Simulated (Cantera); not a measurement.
Input: 1 mol Fe2O3, 0.068 mol SO2, 7.6 mol N2, 0.1 mol SO3.

Equilibrium computed with Cantera from the NASA thermochemical tables; the gas is ideal and each condensed phase is pure. Candidate condensed phases: Fe, FeO, FeS, FeSO4, FeS2, Fe2O3, Fe2(SO4)3, Fe3O4, S; 19 gas species. Mutual solubility and eutectic melting of coexisting phases are not modelled. The numbers say what is thermodynamically allowed, not how fast it happens.

Stable condensed phases, one row left out:

```
T in K \ P in Pa
            1000    2100    4600    9800   21000   45000   96000  200000  440000  940000 2000000
   1398        A       B       B       C       C       C       C       C       C       C       C
   1348        B       C       C       C       C       C       C       C       C       C       C
   1298        C       C       C       C       C       C       C       C       C       C       C
   1248        C       C       C       C       C       C       C       C       C       C       C
   1198        C       C       C       C       C       C       C       C       C       C       C
   1148        C       C       C       C       C       C       C       C       C       C       C
   1098        C       C       C       C       C       C       C       C       C       C       C
   1048        C       C       C       C       C       C       C       C       C       C       C
    998        C       C       C       C       C       C       C       C       C       C       C
    948        C       C       C       C       C       C       C       C       C       C       D
    848        C       C       C       C       C       C       D       D       D       D       D
    798        C       C       C       C       D       D       D       D       D       E       E
```

A: Fe3O4; B: Fe2O3 + Fe3O4; C: Fe2O3; D: Fe2O3 + Fe2(SO4)3; E: FeSO4 + Fe2O3 + Fe2(SO4)3.

Question: Give the row for 898 K.

Answer: 1000: Fe2O3; 2100: Fe2O3; 4600: Fe2O3; 9800: Fe2O3; 21000: Fe2O3; 45000: Fe2O3; 96000: Fe2O3; 200000: Fe2O3; 440000: Fe2O3 + Fe2(SO4)3; 940000: Fe2O3 + Fe2(SO4)3; 2000000: Fe2O3 + Fe2(SO4)3.
